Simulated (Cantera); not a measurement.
Cantera with NASA thermochemical tables; ideal gases at 1 bar, condensed phases pure. Values are per mole of reaction as written; species without (g) are pure solids or liquids, kept so even where they would boil at 1 bar.

N2(g) + 4 Cu2O → 2 NO2(g) + 8 Cu, with ΔH° = 751.2 kJ and ΔS° = 184.4 J/K at 300 K.

Problem. How far is the shortcut ΔG° ≈ ΔH°(300 K) − T·ΔS°(300 K) from the full temperature-dependent value at 625, 675, 725, 775, 825, 875, 925, 975, 1025, 1075, 1125 K?

Solution. 
```json
[
 {"T (K)": "625", "shortcut (kJ)": "636.0", "full (kJ)": "637.9", "difference (kJ)": "-1.9", "difference in log10 K": "0.16"},
 {"T (K)": "675", "shortcut (kJ)": "626.8", "full (kJ)": "629.3", "difference (kJ)": "-2.6", "difference in log10 K": "0.20"},
 {"T (K)": "725", "shortcut (kJ)": "617.5", "full (kJ)": "620.8", "difference (kJ)": "-3.3", "difference in log10 K": "0.24"},
 {"T (K)": "775", "shortcut (kJ)": "608.3", "full (kJ)": "612.4", "difference (kJ)": "-4.0", "difference in log10 K": "0.27"},
 {"T (K)": "825", "shortcut (kJ)": "599.1", "full (kJ)": "604.0", "difference (kJ)": "-4.9", "difference in log10 K": "0.31"},
 {"T (K)": "875", "shortcut (kJ)": "589.9", "full (kJ)": "595.7", "difference (kJ)": "-5.8", "difference in log10 K": "0.35"},
 {"T (K)": "925", "shortcut (kJ)": "580.7", "full (kJ)": "587.4", "difference (kJ)": "-6.8", "difference in log10 K": "0.38"},
 {"T (K)": "975", "shortcut (kJ)": "571.5", "full (kJ)": "579.3", "difference (kJ)": "-7.8", "difference in log10 K": "0.42"},
 {"T (K)": "1025", "shortcut (kJ)": "562.2", "full (kJ)": "571.1", "difference (kJ)": "-8.9", "difference in log10 K": "0.45"},
 {"T (K)": "1075", "shortcut (kJ)": "553.0", "full (kJ)": "563.1", "difference (kJ)": "-10.0", "difference in log10 K": "0.49"},
 {"T (K)": "1125", "shortcut (kJ)": "543.8", "full (kJ)": "555.0", "difference (kJ)": "-11.2", "difference in log10 K": "0.52"}
]
```
The shortcut ignores the heat-capacity change of the reaction.
